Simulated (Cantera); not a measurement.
Input (Python, Cantera):

```python
import numpy as np
import cantera as ct

gas = ct.Solution("gri30.yaml")
gas.TPX = 500, 69000, {'C2H4': 1, 'O2': 6.67, 'N2': 25.1}
inlet = ct.Reservoir(gas, clone=True)
gas.equilibrate("HP")  # start burning
reactor = ct.IdealGasConstPressureReactor(gas, energy="on", clone=False)
exhaust = ct.Reservoir(gas, clone=True)
tau = [0.042, 0.018, 0.008, 0.0035, 0.0015, 0.00068, 0.0003, 0.00013, 5.7e-05, 2.5e-05, 1.1e-05][0]
for a, b in ((inlet, reactor), (reactor, exhaust)):
    ct.MassFlowController(a, b, mdot=lambda t: reactor.mass / tau)
net = ct.ReactorNet([reactor])
show = ['C2H4', 'O2', 'HCO', 'H2O2', 'HO2', 'H2']

rows = []
print(f"{'tau/s':>10s}{'T/K':>9s}" + "".join(f"{s:>11s}" for s in show))
for tau in [0.042, 0.018, 0.008, 0.0035, 0.0015, 0.00068, 0.0003, 0.00013, 5.7e-05, 2.5e-05, 1.1e-05]:
    net.initial_time = 0.0
    net.advance(30 * tau)
    before = gas.X
    net.advance(40 * tau)
    drift = np.max(np.abs(gas.X - before) / (gas.X + 1e-9))
    rows.append([gas.T, *gas[show].X, drift])
    print(f"{tau:10.3e}{gas.T:9.1f}" + "".join(f"{x:11.3e}" for x in gas[show].X))
```

It prints:

```
     tau/s      T/K       C2H4         O2        HCO       H2O2        HO2         H2
 4.200e-02   1637.0  1.114e-05  1.119e-01  4.722e-08  1.170e-07  3.948e-06  1.332e-04
 1.800e-02   1626.6  1.746e-05  1.120e-01  1.165e-07  1.662e-07  6.337e-06  2.243e-04
 8.000e-03   1610.8  2.718e-05  1.122e-01  2.750e-07  2.327e-07  9.736e-06  3.615e-04
 3.500e-03   1586.0  4.415e-05  1.127e-01  6.536e-07  3.317e-07  1.474e-05  5.696e-04
 1.500e-03   1547.2  7.821e-05  1.139e-01  1.565e-06  4.925e-07  2.234e-05  8.716e-04
 6.800e-04   1493.3  1.530e-04  1.164e-01  3.495e-06  7.596e-07  3.420e-05  1.263e-03
 3.000e-04   1407.1  4.312e-04  1.223e-01  7.990e-06  1.444e-06  6.415e-05  1.985e-03
 1.300e-04    500.0  3.052e-02  2.035e-01 -4.032e-29 -2.763e-18 -4.451e-18 -3.844e-17
 5.700e-05    500.0  3.052e-02  2.035e-01 -2.923e-32 -1.965e-21 -3.164e-21 -2.733e-20
 2.500e-05    500.0  3.052e-02  2.035e-01 -1.847e-33 -1.241e-22 -1.999e-22 -1.726e-21
 1.100e-05    500.0  3.052e-02  2.035e-01 -1.167e-34 -7.839e-24 -1.263e-23 -1.090e-22
```

Cantera simulation using GRI-Mech 3.0 (53 species, 325 reactions); the numbers are that mechanism's predictions, not measurements. GRI-Mech 3.0 was tuned for natural gas; its chemistry of ethylene as a main component is partial and can be far from experiment.
